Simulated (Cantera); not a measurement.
What does this Cantera script print?

```python
import numpy as np
import cantera as ct

gas = ct.Solution("gri30.yaml")
gas.TPX = 1500, 390000, {'CO': 1, 'H2': 0.053, 'CH4': 0.2, 'O2': 2.11, 'N2': 8.63}
reactor = ct.IdealGasConstPressureReactor(gas, energy="on", clone=False)
net = ct.ReactorNet([reactor])
net.rtol, net.atol = 1e-08, 1e-16
show = ['CO', 'H2', 'CH4', 'C2H4', 'CH2O', 'H2O2', 'NO']
times = np.geomspace(1e-06, 3, 14)

steps = ct.SolutionArray(gas, extra=["t"])
rows = []
print(f"{'t/s':>10s}{'T/K':>9s}{'P/Pa':>11s}" + "".join(f"{s:>11s}" for s in show))
for t in times:
    while net.time < t:
        t_next = net.step()
        steps.append(gas.state, t=t_next)
    rows.append([np.interp(t, steps.t, y) for y in (steps.T, steps.P, *steps(*show).X.T)])
    print(f"{t:10.3e}{rows[-1][0]:9.1f}{rows[-1][1]:11.4g}" + "".join(f"{x:11.3e}" for x in rows[-1][2:]))
rate = np.gradient(steps.T, steps.t)
print("integrator steps:", len(steps.t))
if steps.T.max() > steps.T[0] + 200:
    print(f"time of steepest temperature rise: {steps.t[rate.argmax()]:.4e} s")
gas.TPX = 1500, 390000, {'CO': 1, 'H2': 0.053, 'CH4': 0.2, 'O2': 2.11, 'N2': 8.63}
gas.equilibrate("HP")
print(f"equilibrium (HP): T = {gas.T:.1f} K  " + "  ".join(f"{s} {gas[s].X[0]:.3e}" for s in show))
```

Output:

```
       t/s      T/K       P/Pa         CO         H2        CH4       C2H4       CH2O       H2O2         NO
 1.000e-06   1500.0    3.9e+05  8.338e-02  4.419e-03  1.668e-02  4.385e-14  1.587e-09  1.465e-10  1.979e-15
 3.149e-06   1500.0    3.9e+05  8.338e-02  4.419e-03  1.668e-02  1.029e-11  3.274e-08  1.060e-09  1.440e-14
 9.919e-06   1500.0    3.9e+05  8.338e-02  4.418e-03  1.667e-02  1.747e-09  6.809e-07  5.188e-09  1.026e-13
 3.124e-05   1500.5    3.9e+05  8.333e-02  4.396e-03  1.651e-02  8.661e-07  2.758e-05  5.288e-08  2.528e-12
 9.839e-05   2225.0    3.9e+05  2.191e-02  1.312e-03  4.591e-18  3.067e-26  3.299e-11  2.259e-07  6.021e-05
 3.099e-04   2440.3    3.9e+05  4.916e-03  2.934e-04  1.168e-19  2.750e-29  2.120e-12  1.414e-07  3.946e-04
 9.760e-04   2445.2    3.9e+05  4.350e-03  2.655e-04  1.005e-19  1.866e-29  1.803e-12  1.454e-07  1.127e-03
 3.074e-03   2441.4    3.9e+05  4.285e-03  2.621e-04  9.671e-20  1.737e-29  1.754e-12  1.436e-07  3.200e-03
 9.681e-03   2433.2    3.9e+05  4.144e-03  2.547e-04  8.862e-20  1.474e-29  1.649e-12  1.397e-07  7.791e-03
 3.049e-02   2424.7    3.9e+05  4.004e-03  2.473e-04  8.083e-20  1.241e-29  1.547e-12  1.357e-07  1.246e-02
 9.603e-02   2423.3    3.9e+05  3.982e-03  2.461e-04  7.960e-20  1.206e-29  1.531e-12  1.351e-07  1.322e-02
 3.024e-01   2423.3    3.9e+05  3.982e-03  2.461e-04  7.959e-20  1.206e-29  1.531e-12  1.351e-07  1.322e-02
 9.525e-01   2423.3    3.9e+05  3.982e-03  2.461e-04  7.959e-20  1.206e-29  1.531e-12  1.351e-07  1.322e-02
 3.000e+00   2423.3    3.9e+05  3.982e-03  2.461e-04  7.959e-20  1.206e-29  1.531e-12  1.351e-07  1.322e-02
integrator steps: 1636
time of steepest temperature rise: 6.6491e-05 s
equilibrium (HP): T = 2423.3 K  CO 3.982e-03  H2 2.461e-04  CH4 1.213e-19  C2H4 1.599e-29  CH2O 1.531e-12  H2O2 1.351e-07  NO 1.322e-02
```

Computed with Cantera and GRI-Mech 3.0 (53 species, 325 reactions).
